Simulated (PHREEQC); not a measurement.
PHREEQC input (ion-association model, phreeqc.dat):

```
SOLUTION 1
  temp 25
  units mol/kgw
  pH 7 charge
  F 0.266728
  N(-3) 0.13
  Si 0.0011
  B 3.2e-05
  Cl 8.1e-05
END
```

Output (species under 1e-08 mol/kgw left out):

```
Initial solution 1.

-----------------------------Solution composition------------------------------

	Elements           Molality       Moles

	B                 3.200e-05   3.200e-05
	Cl                8.100e-05   8.100e-05
	F                 2.667e-01   2.667e-01
	N(-3)             1.300e-01   1.300e-01
	Si                1.100e-03   1.100e-03

----------------------------Description of solution----------------------------

                                       pH  =   3.022      Charge balance
                                       pe  =   4.000
    Specific Conductance (µS/cm,  25°C)  = 12447
                        Density (g/cm³)  =   1.00031
                               Volume (L)  =   1.00727
                        Activity of water  =   0.994
                 Ionic strength (mol/kgw)  =   1.323e-01
                       Mass of water (kg)  =   1.000e+00
                 Total alkalinity (eq/kg)  =  -1.368e-01
                       Temperature (°C)  =  25.00
                  Electrical balance (eq)  =   3.330e-12
 Percent error, 100*(Cat-|An|)/(Cat+|An|)  =   0.00
                               Iterations  =  11
                                  Total H  = 1.116647e+02
                                  Total O  = 5.550622e+01

----------------------------Distribution of species----------------------------

                                               Log       Log       Log    mole V
   Species          Molality    Activity  Molality  Activity     Gamma  cm³/mol

   H+              1.169e-03   9.516e-04    -2.932    -3.022    -0.089      0.00
   H2O             5.551e+01   9.939e-01     1.744    -0.003     0.000     18.07
B             3.200e-05
   BF4-            3.188e-05   2.442e-05    -4.496    -4.612    -0.116     (0)
   BF3OH-          1.173e-07   8.987e-08    -6.931    -7.046    -0.116     (0)
Cl            8.100e-05
   Cl-             8.100e-05   6.044e-05    -4.092    -4.219    -0.127     18.38
F             2.667e-01
   HF              9.644e-02   9.943e-02    -1.016    -1.002     0.013     12.50
   F-              9.416e-02   6.967e-02    -1.026    -1.157    -0.131     -1.00
   HF2-            3.470e-02   2.658e-02    -1.460    -1.575    -0.116     22.37
   SiF6-2          1.100e-03   3.775e-04    -2.959    -3.423    -0.464     43.82
   BF4-            3.188e-05   2.442e-05    -4.496    -4.612    -0.116     (0)
   BF3OH-          1.173e-07   8.987e-08    -6.931    -7.046    -0.116     (0)
N(-3)         1.300e-01
   NH4+            1.300e-01   9.356e-02    -0.886    -1.029    -0.143     18.20
   NH3             5.435e-08   5.603e-08    -7.265    -7.252     0.013     24.42
Si            1.100e-03
   SiF6-2          1.100e-03   3.775e-04    -2.959    -3.423    -0.464     43.82

------------------------------Saturation indices-------------------------------

  Phase               SI** log IAP   log K(298 K,   1 atm)

  Chalcedony      -11.03    -14.58   -3.55  SiO2
  H2(g)           -14.09    -17.19   -3.10  H2
  H2O(g)           -1.51     -0.00    1.50  H2O
  NH3(g)           -9.05     -7.25    1.80  NH3
  O2(g)           -55.11    -58.00   -2.89  O2
  Quartz          -10.60    -14.58   -3.98  SiO2
  SiO2(a)         -11.87    -14.58   -2.71  SiO2

**For a gas, SI = log10(fugacity). Fugacity = pressure * phi / 1 atm.
  For ideal gases, phi = 1.
```

Precipitation was switched off in this run. SiF6-2 is the database's only silicon fluoride. Real BF4- forms and hydrolyses slowly; the run takes it at equilibrium. Rows of some solids may be left out of the saturation table. The pe isn't typed and stays at its default of 4, so the indices of metals, sulfur and redox gases mean little. The printed conductance leaves out ions that have no diffusion coefficient in the database.
